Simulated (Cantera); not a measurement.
A perfectly stirred reactor is fed with 58.5 % CH4, 41.0 % CO2, 0.544 % N2, at 7500 Torr; it is held at 2100 K, and followed from long to short residence time.

Computed with Cantera and GRI-Mech 3.0 (53 species, 325 reactions).

Question: Predict: x(CH4) at τ = 5.60 s; x(CO2) at τ = 5.60 s; x(C2H2) at τ = 5.60 s; x(C2H6) at τ = 5.60 s; x(CH4) at τ = 91.0 ms; x(CO2) at τ = 91.0 ms; x(C2H2) at τ = 91.0 ms; x(C2H6) at τ = 91.0 ms.

Answer: 
- x(CH4) at τ = 5.60 s: 0.00682
- x(CO2) at τ = 5.60 s: 4.37e-5
- x(C2H2) at τ = 5.60 s: 0.0401
- x(C2H6) at τ = 5.60 s: 1.54e-6
- x(CH4) at τ = 91.0 ms: 0.00956
- x(CO2) at τ = 91.0 ms: 0.00202
- x(C2H2) at τ = 91.0 ms: 0.0461
- x(C2H6) at τ = 91.0 ms: 2.65e-6
